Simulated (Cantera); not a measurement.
## Dilute partial oxidation

An isothermal, constant-pressure homogeneous reactor starts with 2.05 % C2H4, 0.410 % O2, 97.5 % N2, equivalence ratio 15, at 925 K and 19.0 bar.

Model: GRI-Mech 3.0 (53 species, 325 reactions), integrated in Cantera. GRI-Mech 3.0 was tuned for natural gas; its chemistry of ethylene as a main component is partial and can be far from experiment. GRI-Mech 3.0 stops at C3 and has no aromatics, soot or wall deposition, so with more carbon than oxygen in the feed, carbon stays in small species such as C2H2 where larger ones or solid carbon would form. The pressure lies above the range GRI-Mech 3.0 was tuned for (to about 10 atm). Below about 1000 K GRI-Mech 3.0 lacks low-temperature oxidation paths.

```
t (s)     x C2H4     x O2      x CO    x CH3      x H2     x N2O
--------  ------  -------  --------  -------  --------  --------
0.000500  0.0205  0.00410    <1e-12   <1e-12  4.71e-12    <1e-12
0.00264   0.0205  0.00410    <1e-12   <1e-12  2.48e-11    <1e-12
0.0139    0.0205  0.00410    <1e-12   <1e-12  1.31e-10    <1e-12
0.0734    0.0205  0.00410    <1e-12   <1e-12  6.91e-10    <1e-12
0.387     0.0205  0.00410    <1e-12   <1e-12   3.65e-9    <1e-12
2.04      0.0205  0.00410  4.83e-10   <1e-12   1.94e-8    <1e-12
10.8      0.0164   <1e-12   0.00358  1.33e-9  0.000240  6.45e-10
56.9      0.0163   <1e-12   0.00394  1.36e-9  0.000276  5.68e-10
300       0.0159   <1e-12   0.00432  1.11e-9  0.000202  2.90e-10
```
x: mole fraction; the columns are a selection and need not sum to one.

Equilibrium at this temperature and pressure: C2H4 0.00585, O2 <1e-12, CO 0.00814, CH3 1.18e-9, H2 0.000103, N2O <1e-12 (gas phase only).
